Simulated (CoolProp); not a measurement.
A single-stage vapour-compression cycle with the fluid: evaporating at 322.15 K (dew point), condensing at 359.15 K (bubble point), superheat 2 K, subcooling 0 K, compressor efficiency 0.75, no pressure losses. The same conditions are run with several fluids, on thermodynamics alone (safety and materials aside).

The numbers come from the reference Helmholtz-energy equation of state of each fluid (isobutane: Bücker 2006; toluene: Lemmon 2006; propyne: Polt 1992; CF3OCH3 (HFE-143m): Akasaka 2012; n-perfluorohexane: Gao 2022; neopentane: Lemmon 2006) in CoolProp. The equations of Platzer and Polt are older, rougher fits.

Question: Rank isobutane, toluene, propyne, CF3OCH3 (HFE-143m), n-perfluorohexane, neopentane by cooling COP, highest first.

Answer: toluene (5.89), propyne (5.15), neopentane (4.98), isobutane (4.84), n-perfluorohexane (4.42), CF3OCH3 (HFE-143m) (4.26)

| fluid | pressure ratio | discharge temperature (K) | refrigerating effect (kJ/kg) | volumetric capacity (kJ/m³) |
|---|---|---|---|---|
| isobutane | 2.27 | 359.7 | 201 | 3420 |
| toluene | 4.04 | 368.4 | 333 | 135 |
| propyne | 2.29 | 376.7 | 324 | 6390 |
| CF3OCH3 (HFE-143m) | 2.29 | 366.3 | 92.3 | 4890 |
| n-perfluorohexane | 3.21 | 359.2 | 47.2 | 475 |
| neopentane | 2.42 | 359.2 | 190 | 1960 |

The compression ends wet for: n-perfluorohexane; neopentane.
